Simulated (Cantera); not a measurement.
Thermodynamics of silicon carbide growth, feed Si(CH3)4 + C3H8 + H2

Charge: 1 mol Si(CH3)4, 0.014 mol C3H8, a varied amount of H2, equilibrated at 1.00 bar.

Equilibrium computed with Cantera from the NASA thermochemical tables; the gas is ideal and each condensed phase is pure. Candidate condensed phases: C, C6H6, C7H8, C8H18, Si, SiC; 87 gas species. Rates play no part.

Stable condensed phases:

```
T in °C \ n(H2) in mol
         150 180 210 250 290 340 400 470 550 640 750
   2227    A   A   A   A   A   B   B   B   B   B   B
   2127    C   C   C   A   A   A   A   A   A   A   A
   2027    C   C   C   C   C   C   A   A   A   A   A
   1927    C   C   C   C   C   C   C   C   C   A   A
   1827    C   C   C   C   C   C   C   C   C   C   C
   1727    C   C   C   C   C   C   C   C   C   C   C
   1627    C   C   C   C   C   C   C   C   C   C   C
   1527    C   C   C   C   C   C   C   C   C   C   C
   1427    C   C   C   C   C   C   C   C   C   C   C
   1327    C   C   C   C   C   C   C   C   C   C   C
   1227    C   C   C   C   C   C   C   C   C   C   C
   1127    C   C   C   C   C   C   C   C   C   C   A
```

A: SiC; B: gas only; C: C + SiC.
